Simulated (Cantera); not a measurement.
## CCl₄ + HCl (fluorocarbon and chlorocarbon gases)

Input: 1 mol CCl₄, 0.19 mol HCl, at 1.90 mbar.

These are equilibrium values from Cantera (NASA tables, ideal gas, pure condensed phases), not measurements of a reactor. Candidate condensed phases: C, C₆H₆, C₇H₈, C₈H₁₈; 103 gas species. Ions and electrons are included (thermal ionisation). The tables' values for CCl are old estimates; treat these amounts as uncertain. The numbers say what is thermodynamically allowed, not how fast it happens.

From 1727 °C to 2477 °C the condensed part is C(graphite). From 2727 °C to 4727 °C nothing is condensed. The main C-bearing gas is C₂Cl₂ at 1727 °C and C at 4727 °C.

```tsv
T (°C)	x Cl	x C	x C₃	x HCl	x H	x C₂	x Cl₂	n C(graphite)
1727	0.951	1.60e-8	1.46e-8	0.0454	4.95e-5	1.23e-9	0.00316	1.000
1977	0.954	1.92e-6	3.42e-6	0.0443	0.000975	3.01e-7	0.000579	1.000
2227	0.955	8.76e-5	0.000262	0.0357	0.00878	2.41e-5	0.000148	0.996
2477	0.945	0.00199	0.00888	0.0153	0.0276	0.000859	4.72e-5	0.865
2727	0.876	0.0187	0.0570	0.00352	0.0359	0.00824	1.59e-5	0
2977	0.847	0.0638	0.0362	0.000871	0.0374	0.0145	6.74e-6	0
3227	0.805	0.136	0.0101	0.000239	0.0362	0.0130	3.08e-6	0
3477	0.784	0.174	0.000977	8.01e-5	0.0355	0.00524	1.63e-6	0
3727	0.780	0.183	7.68e-5	3.17e-5	0.0353	0.00169	9.63e-7	0
3977	0.779	0.185	7.39e-6	1.40e-5	0.0353	0.000586	6.11e-7	0
4227	0.779	0.185	9.02e-7	6.79e-6	0.0353	0.000225	4.08e-7	0
4477	0.779	0.185	1.36e-7	3.55e-6	0.0353	9.48e-5	2.85e-7	0
4727	0.778	0.185	2.48e-8	1.98e-6	0.0353	4.34e-5	2.06e-7	0
```
x: gas mole fraction; n: condensed amount in mol.
